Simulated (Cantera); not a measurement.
Standard-state values (1 bar) from the NASA 1993 polynomials, evaluated with Cantera. Values are per mole of reaction as written; species without (g) are pure solids or liquids, kept so even where they would boil at 1 bar.

2 SrF2 + H2O2(g) → 2 F2(g) + H2(g) + 2 SrO, with ΔH° = 1387.0 kJ and ΔS° = 248.1 J/K at 300 K.

### Question
How far is the shortcut ΔG° ≈ ΔH°(300 K) − T·ΔS°(300 K) from the full temperature-dependent value at 1148, 1198, 1248, 1298, 1348, 1398, 1448, 1498, 1548, 1598 K?

### Answer
```csv
T (K),shortcut (kJ),full (kJ),difference (kJ),difference in log10 K
1148,1102.2,1105.5,-3.3,0.15
1198,1089.8,1093.6,-3.8,0.17
1248,1077.4,1081.8,-4.5,0.19
1298,1065.0,1070.2,-5.2,0.21
1348,1052.6,1058.7,-6.1,0.24
1398,1040.2,1047.3,-7.1,0.27
1448,1027.8,1036.2,-8.4,0.30
1498,1015.4,1025.2,-9.8,0.34
1548,1003.0,1014.5,-11.5,0.39
1598,990.6,1003.9,-13.3,0.44
```
The shortcut ignores the heat-capacity change of the reaction.
